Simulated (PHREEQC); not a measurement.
Predominance of As at 10 °C: total As 0.001 mol/kgw, in an inert sodium salt; pH is set by adding NaOH or an inert acid, and the ionic strength runs from 0.0040 to 0.13 mol/kgw over the map. No CO2 enters from the air. The second axis is pe, inside the stability field of water, with full redox equilibrium. Only these solids could form: Arsenolite, As_native.  Each point names the form that holds most of the As.

All values are PHREEQC results (ion-association model, wateq4f.dat), not measurements.

Which form predominates at each of these points? (1) pH 13, pe -2.5 (Eh -0.14 V); (2) pH 7, pe -5.5 (Eh -0.31 V); (3) pH 4, pe -2.5 (Eh -0.14 V); (4) pH 10, pe 9.5 (Eh 0.53 V); (5) pH 2, pe 3.5 (Eh 0.20 V); (6) pH 1, pe 12.5 (Eh 0.70 V); (7) pH 13, pe -4 (Eh -0.22 V).

(1) AsO4-3; (2) As_native (solid); (3) As_native (solid); (4) HAsO4-2; (5) H3AsO3 (aq); (6) H3AsO4 (aq); (7) AsO4-3.

Phases and species missing from the database can't appear, and slow reactions may keep a real system off this map. Constants without temperature data keep their 25 °C values here.
